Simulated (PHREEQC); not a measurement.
**Hard or scaling water**

Solution (25 °C): 7.6e-05 mol/kgw CaSO4, 0.27 mol/kgw Na2SO4 and 0.17 mol/kgw KCl. Closed to the air; pH follows from the charge balance.

The numbers come from PHREEQC with the ion-association model, phreeqc.dat.

### Question
Give the saturation index SI = log(IAP/K) of Gypsum (CaSO4:2H2O), Sylvite (KCl), Halite (NaCl), before anything precipitates. Which could form?

### Answer
Gypsum -2.01; Sylvite -2.93; Halite -3.02. All of them are undersaturated.

The ionic strength is past about 0.7 mol/kgw, beyond the range of this activity model, so the values are rough.
